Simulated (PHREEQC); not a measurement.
PHREEQC input (ion-association model, phreeqc.dat):

```
SOLUTION 1
  temp 20
  units mmol/kgw
  pH 7 charge
  N(5) 11.2
  Pb 5.6
END
```

Output (species under 1e-12 mol/kgw left out):

```
Initial solution 1.

-----------------------------Solution composition------------------------------

	Elements           Molality       Moles

	N(5)              1.120e-02   1.120e-02
	Pb                5.600e-03   5.600e-03

----------------------------Description of solution----------------------------

                                       pH  =   5.068      Charge balance
                                       pe  =   4.000
    Specific Conductance (µS/cm,  20°C)  = 1168
                        Density (g/cm³)  =   0.99982
                               Volume (L)  =   1.00203
                        Activity of water  =   1.000
                 Ionic strength (mol/kgw)  =   1.582e-02
                       Mass of water (kg)  =   1.000e+00
                 Total alkalinity (eq/kg)  =   3.252e-13
                       Temperature (°C)  =  20.00
                  Electrical balance (eq)  =   4.792e-12
 Percent error, 100*(Cat-|An|)/(Cat+|An|)  =   0.00
                               Iterations  =   7
                                  Total H  = 1.110125e+02
                                  Total O  = 5.553983e+01

----------------------------Distribution of species----------------------------

                                               Log       Log       Log    mole V
   Species          Molality    Activity  Molality  Activity     Gamma  cm³/mol

   H+              9.511e-06   8.548e-06    -5.022    -5.068    -0.046      0.00
   OH-             9.100e-10   8.007e-10    -9.041    -9.097    -0.056     -4.23
   H2O             5.551e+01   9.997e-01     1.744    -0.000     0.000     18.05
N(5)          1.120e-02
   NO3-            1.071e-02   9.403e-03    -1.970    -2.027    -0.057     29.06
   PbNO3+          4.882e-04   4.310e-04    -3.311    -3.366    -0.054     (0)
Pb            5.600e-03
   Pb+2            5.101e-03   3.099e-03    -2.292    -2.509    -0.216    -15.22
   PbNO3+          4.882e-04   4.310e-04    -3.311    -3.366    -0.054     (0)
   PbOH+           8.005e-06   7.068e-06    -5.097    -5.151    -0.054     (0)
   Pb2OH+3         1.505e-06   4.903e-07    -5.823    -6.309    -0.487     (0)
   Pb(OH)2         3.204e-10   3.216e-10    -9.494    -9.493     0.002     (0)
   Pb3(OH)4+2      5.636e-12   3.424e-12   -11.249   -11.465    -0.216     (0)

------------------------------Saturation indices-------------------------------

  Phase               SI** log IAP   log K(293 K,   1 atm)

  H2(g)           -18.18    -21.26   -3.09  H2
  H2O(g)           -1.63     -0.00    1.63  H2O
  O2(g)           -48.64    -51.49   -2.85  O2
  Pb(OH)2          -0.70      7.63    8.32  Pb(OH)2

**For a gas, SI = log10(fugacity). Fugacity = pressure * phi / 1 atm.
  For ideal gases, phi = 1.
```

Precipitation was switched off in this run. Rows of some solids may be left out of the saturation table. The pe isn't typed and stays at its default of 4, so the indices of metals, sulfur and redox gases mean little. The printed conductance leaves out ions that have no diffusion coefficient in the database.
